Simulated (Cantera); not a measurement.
An adiabatic, constant-volume homogeneous reactor starts with C2H4 : O2 : N2 = 1 : 1.3 : 4.9 (molar parts), at 1325 K and 0.474 atm. Integrator tolerance rtol = 1e-08.

Cantera simulation using GRI-Mech 3.0 (53 species, 325 reactions); the numbers are that mechanism's predictions, not measurements. GRI-Mech 3.0 was tuned for natural gas; its chemistry of ethylene as a main component is partial and can be far from experiment.

What does this change do: C2H4 1 to 0.39 parts?


```json
[
 {"quantity": "time of steepest temperature rise", "before": "0.137 ms", "after": "0.155 ms"},
 {"quantity": "temperature at 0.100 s", "before": "2789 K", "after": "2843 K"},
 {"quantity": "equilibrium temperature", "before": "2789 K", "after": "2843 K"},
 {"quantity": "x(C2H4) at 0.100 s", "before": "<1e-12 (gas-phase equilibrium <1e-12)", "after": "<1e-12 (gas-phase equilibrium <1e-12)"},
 {"quantity": "x(O2) at 0.100 s", "before": "4.08e-5 (gas-phase equilibrium 4.08e-5)", "after": "0.0352 (gas-phase equilibrium 0.0352)"},
 {"quantity": "x(N2O) at 0.100 s", "before": "2.20e-8 (gas-phase equilibrium 2.20e-8)", "after": "8.30e-7 (gas-phase equilibrium 8.30e-7)"},
 {"quantity": "x(C2H6) at 0.100 s", "before": "<1e-12 (gas-phase equilibrium <1e-12)", "after": "<1e-12 (gas-phase equilibrium <1e-12)"},
 {"quantity": "x(O) at 0.100 s", "before": "0.000297 (gas-phase equilibrium 0.000297)", "after": "0.0116 (gas-phase equilibrium 0.0116)"}
]
```

What does this change do: 0.047 parts H2 added?


```tsv
quantity	before	after
time of steepest temperature rise	0.137 ms	0.113 ms
temperature at 0.100 s	2789 K	2784 K
equilibrium temperature	2789 K	2784 K
x(C2H4) at 0.100 s	<1e-12 (gas-phase equilibrium <1e-12)	<1e-12 (gas-phase equilibrium <1e-12)
x(O2) at 0.100 s	4.08e-5 (gas-phase equilibrium 4.08e-5)	3.73e-5 (gas-phase equilibrium 3.73e-5)
x(N2O) at 0.100 s	2.20e-8 (gas-phase equilibrium 2.20e-8)	2.07e-8 (gas-phase equilibrium 2.07e-8)
x(C2H6) at 0.100 s	<1e-12 (gas-phase equilibrium <1e-12)	<1e-12 (gas-phase equilibrium <1e-12)
x(O) at 0.100 s	0.000297 (gas-phase equilibrium 0.000297)	0.000278 (gas-phase equilibrium 0.000278)
```
